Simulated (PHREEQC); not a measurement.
A solution holds 0.22 mol/kgw Ni(NO3)2, 0.43 mol/kgw NaCl and 0.064 mol/kgw H2SO4, at 45 °C. Closed to the air; pH follows from the charge balance.

The numbers come from PHREEQC with the ion-association model, wateq4f.dat.

Question: Give the saturation index SI = log(IAP/K) of Morenosite (NiSO4:7H2O), Mirabilite (Na2SO4:10H2O), Halite (NaCl), before anything precipitates. Which could form?

Answer: Morenosite -1.88; Mirabilite -3.70; Halite -2.83. All of them are undersaturated. (pH 1.15.)

The ionic strength is past about 0.7 mol/kgw, beyond the range of this activity model, so the values are rough. At this temperature some constants are extrapolated from 25 °C, and those without enthalpy data are left unchanged.

A positive SI says that a solid can form, not how fast.
